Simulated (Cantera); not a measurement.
**Thermodynamics of fluorocarbon and chlorocarbon gases, feed CHF3**

A closed system holds: 1 mol CHF3, equilibrated at 3023 K and 0.720 bar.

Cantera equilibrium calculation (NASA polynomials, part measured and part estimated; ideal gas, pure solids and liquids). Candidate condensed phases: C, C6H6, C7H8, C8H18; 95 gas species. The tables' values for C2F4 are old estimates; treat these amounts as uncertain. Gases not in the tables: C2F6 and larger saturated fluorocarbons. Kinetics and transport are ignored.

| Quantity | Value |
|---|---|
| x(HF) | 0.431 |
| x(CF2) | 0.263 |
| x(F) | 0.260 |
| x(CF) | 0.0315 |
| x(CF3) | 0.00660 |
| x(CF4) | 0.00633 |
| x(C3) | 0.000553 |
| x(H) | 0.000426 |
| x(C2F2) | 0.000158 |
| n(C(graphite)) | 0.282 mol |
| gas amount | 2.318 mol |
